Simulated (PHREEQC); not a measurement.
Part of a PHREEQC output (ion-association model, phreeqc.dat) (species under 1e-09 mol/kgw left out):

```
Initial solution 1.

-----------------------------Solution composition------------------------------

	Elements           Molality       Moles

	K                 2.400e-01   2.400e-01
	Na                1.500e-03   1.500e-03
	P                 8.000e-02   8.000e-02
	Si                4.000e-06   4.000e-06

----------------------------Description of solution----------------------------

                                       pH  =  10.900      Charge balance
                                       pe  =   4.000
    Specific Conductance (µS/cm,  85°C)  = 61216
                        Density (g/cm³)  =   0.98413
                               Volume (L)  =   1.03416
                        Activity of water  =   0.994
                 Ionic strength (mol/kgw)  =   3.967e-01
                       Mass of water (kg)  =   1.000e+00
                 Total alkalinity (eq/kg)  =   1.615e-01
                       Temperature (°C)  =  85.00
                  Electrical balance (eq)  =  -1.665e-16
 Percent error, 100*(Cat-|An|)/(Cat+|An|)  =  -0.00
                               Iterations  =  12
                                  Total H  = 1.110926e+02
                                  Total O  = 5.586706e+01

----------------------------Distribution of species----------------------------

                                               Log       Log       Log    mole V
   Species          Molality    Activity  Molality  Activity     Gamma  cm³/mol

   OH-             4.083e-02   2.527e-02    -1.389    -1.597    -0.208     -3.47
   H2O             5.551e+01   9.939e-01     1.744    -0.003     0.000     18.60
K             2.400e-01
   K+              2.369e-01   1.487e-01    -0.625    -0.828    -0.202     10.61
   KHPO4-          3.065e-03   2.077e-03    -2.514    -2.683    -0.169     36.92
Na            1.500e-03
   Na+             1.479e-03   1.019e-03    -2.830    -2.992    -0.162      0.82
   NaHPO4-         2.100e-05   1.423e-05    -4.678    -4.847    -0.169     84.23
P             8.000e-02
   PO4-3           4.067e-02   6.958e-04    -1.391    -3.158    -1.767    -23.64
   HPO4-2          3.625e-02   7.164e-03    -1.441    -2.145    -0.704      6.18
   KHPO4-          3.065e-03   2.077e-03    -2.514    -2.683    -0.169     36.92
   NaHPO4-         2.100e-05   1.423e-05    -4.678    -4.847    -0.169     84.23
   H2PO4-          1.621e-06   1.098e-06    -5.790    -5.959    -0.169     32.92
Si            4.000e-06
   H3SiO4-         3.162e-06   2.012e-06    -5.500    -5.696    -0.196     28.16
   H2SiO4-2        8.019e-07   1.690e-07    -6.096    -6.772    -0.676     (0)
   H4SiO4          3.635e-08   3.982e-08    -7.440    -7.400     0.040     49.23

------------------------------Saturation indices-------------------------------

  Phase               SI** log IAP   log K(358 K,   1 atm)

  Chalcedony       -4.42     -7.39   -2.97  SiO2
  H2(g)           -30.04    -33.17   -3.12  H2
  H2O(g)           -0.25     -0.00    0.25  H2O
  O2(g)            -6.82     -9.93   -3.11  O2
  Quartz           -4.15     -7.39   -3.24  SiO2
  SiO2(a)          -5.09     -7.39   -2.30  SiO2

**For a gas, SI = log10(fugacity). Fugacity = pressure * phi / 1 atm.
  For ideal gases, phi = 1.
```

Question: What share of the Na does its main species hold, and what mean charge does dissolved Na carry?

Answer: Na+ holds 99 % of the Na; over all its species the charge per Na is 0.97.

No solid was allowed to form. At this temperature some constants are extrapolated from 25 °C, and those without enthalpy data are left unchanged. Rows of some solids may be left out of the saturation table. The pe isn't typed and stays at its default of 4, so the indices of metals, sulfur and redox gases mean little. Solids whose constants lack an enthalpy keep their 25 °C log K in the table.
